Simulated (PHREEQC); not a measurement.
PHREEQC input (ion-association model, phreeqc.dat):

```
SOLUTION 1
  temp 25
  units mol/kgw
  pH 7 charge
  N(5) 0.134
  Cu(2) 0.067
  S(6) 0.0046
  B 4.6e-05
  Cl 0.0048
  Na 0.0048
END
```

Output:

```
Initial solution 1.

-----------------------------Solution composition------------------------------

	Elements           Molality       Moles

	B                 4.600e-05   4.600e-05
	Cl                4.800e-03   4.800e-03
	Cu(2)             6.700e-02   6.700e-02
	N(5)              1.340e-01   1.340e-01
	Na                4.800e-03   4.800e-03
	S(6)              4.600e-03   4.600e-03

----------------------------Description of solution----------------------------

                                       pH  =   2.159      Charge balance
                                       pe  =   4.000
    Specific Conductance (µS/cm,  25°C)  = 14945
                        Density (g/cm³)  =   1.00779
                               Volume (L)  =   1.00547
                        Activity of water  =   0.996
                 Ionic strength (mol/kgw)  =   2.093e-01
                       Mass of water (kg)  =   1.000e+00
                 Total alkalinity (eq/kg)  =  -9.200e-03
                       Temperature (°C)  =  25.00
                  Electrical balance (eq)  =   5.615e-14
 Percent error, 100*(Cat-|An|)/(Cat+|An|)  =   0.00
                               Iterations  =   8
                                  Total H  = 1.110218e+02
                                  Total O  = 5.592675e+01

----------------------------Distribution of species----------------------------

                                               Log       Log       Log    mole V
   Species          Molality    Activity  Molality  Activity     Gamma  cm³/mol

   H+              8.708e-03   6.930e-03    -2.060    -2.159    -0.099      0.00
   OH-             2.069e-12   1.455e-12   -11.684   -11.837    -0.153     -3.48
   H2O             5.551e+01   9.962e-01     1.744    -0.002     0.000     18.07
B             4.600e-05
   H3BO3           4.600e-05   4.827e-05    -4.337    -4.316     0.021     39.23
   H2BO3-          5.383e-12   4.008e-12   -11.269   -11.397    -0.128     (0)
Cl            4.800e-03
   Cl-             4.545e-03   3.237e-03    -2.342    -2.490    -0.147     18.47
   CuCl+           2.541e-04   1.816e-04    -3.595    -3.741    -0.146      1.16
   CuCl2           3.009e-07   3.158e-07    -6.522    -6.501     0.021     31.02
   CuCl3-          5.073e-12   3.627e-12   -11.295   -11.440    -0.146     (0)
   CuCl4-2         2.007e-16   5.884e-17   -15.697   -16.230    -0.533     (0)
Cu(2)         6.700e-02
   Cu+2            6.454e-02   2.085e-02    -1.190    -1.681    -0.491    -25.74
   CuSO4           2.205e-03   2.314e-03    -2.657    -2.636     0.021     13.09
   CuCl+           2.541e-04   1.816e-04    -3.595    -3.741    -0.146      1.16
   CuCl2           3.009e-07   3.158e-07    -6.522    -6.501     0.021     31.02
   CuOH+           4.192e-08   2.997e-08    -7.378    -7.523    -0.146     (0)
   Cu2(OH)2+2      1.278e-09   3.930e-10    -8.893    -9.406    -0.512     (0)
   Cu(OH)2         8.578e-12   9.001e-12   -11.067   -11.046     0.021     (0)
   CuCl3-          5.073e-12   3.627e-12   -11.295   -11.440    -0.146     (0)
   CuCl4-2         2.007e-16   5.884e-17   -15.697   -16.230    -0.533     (0)
   Cu(OH)3-        1.047e-22   7.797e-23   -21.980   -22.108    -0.128     (0)
   Cu(OH)4-2       7.274e-33   2.236e-33   -32.138   -32.650    -0.512     (0)
H(0)          6.480e-16
   H2              3.240e-16   3.400e-16   -15.489   -15.469     0.021     28.61
N(5)          1.340e-01
   NO3-            1.340e-01   9.253e-02    -0.873    -1.034    -0.161     29.91
Na            4.800e-03
   Na+             4.787e-03   3.569e-03    -2.320    -2.447    -0.127     -0.92
   NaSO4-          1.308e-05   9.724e-06    -4.883    -5.012    -0.129     17.65
   NaOH            4.949e-25   5.193e-25   -24.305   -24.285     0.021     (0)
O(0)          0.000e+00
   O2              0.000e+00   0.000e+00   -61.467   -61.446     0.021     30.40
S(6)          4.600e-03
   CuSO4           2.205e-03   2.314e-03    -2.657    -2.636     0.021     13.09
   SO4-2           1.890e-03   5.436e-04    -2.724    -3.265    -0.541     16.12
   HSO4-           4.919e-04   3.662e-04    -3.308    -3.436    -0.128     40.66
   NaSO4-          1.308e-05   9.724e-06    -4.883    -5.012    -0.129     17.65

------------------------------Saturation indices-------------------------------

  Phase               SI** log IAP   log K(298 K,   1 atm)

  H2(g)           -12.37    -15.47   -3.10  H2
  H2O(g)           -1.50     -0.00    1.50  H2O
  Halite           -6.51     -4.94    1.57  NaCl
  O2(g)           -58.55    -61.45   -2.89  O2

**For a gas, SI = log10(fugacity). Fugacity = pressure * phi / 1 atm.
  For ideal gases, phi = 1.
```

This is a speciation only: nothing precipitates in the calculation. Rows of some solids may be left out of the saturation table. The pe isn't typed and stays at its default of 4, so the indices of metals, sulfur and redox gases mean little.
